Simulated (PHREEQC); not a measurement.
7 g of hydrous ferric oxide (600 m²/g; 0.2 weak and 0.005 strong sites per Fe, Dzombak-Morel constants, diffuse double layer) in 1 kg of water with 0.01 mol/kgw of an inert sodium salt and 0.0023 mol Na2HAsO4, 0.001 mol NaAsO2 and 0.002 mol PbCl2, at 25 °C; the pH is set by adding NaOH or the inert anion's acid. No oxygen is let in. The system is closed to CO2. Nothing may precipitate in this run.

Model: ion-association model, wateq4f.dat, run in PHREEQC.

```
pH    As sorbed (%)  As sorbed (%)  Pb sorbed (%)
----  -------------  -------------  -------------
4              99.9           99.8           23.5
4.5           100.0           99.9           43.8
5             100.0           99.9           81.6
5.5           100.0           99.9           97.2
6             100.0           99.9           99.7
6.5           100.0           99.9          100.0
7             100.0           99.9          100.0
7.5           100.0           99.9          100.0
8              99.9           99.9          100.0
8.5            99.7           99.3          100.0
9              98.3           96.1          100.0
9.5            93.1           84.2          100.0
10             84.4           64.1          100.0
10.5           74.9           42.2          100.0
11             62.5           13.7          100.0
11.5           41.1            0.0          100.0
12              5.6            0.0          100.0
```

Along this series the solution becomes supersaturated in solids that the run did not let form, among them Pb(OH)2. Complexes and solids missing from the database can't appear. The database has no arsenate complexes of Pb.
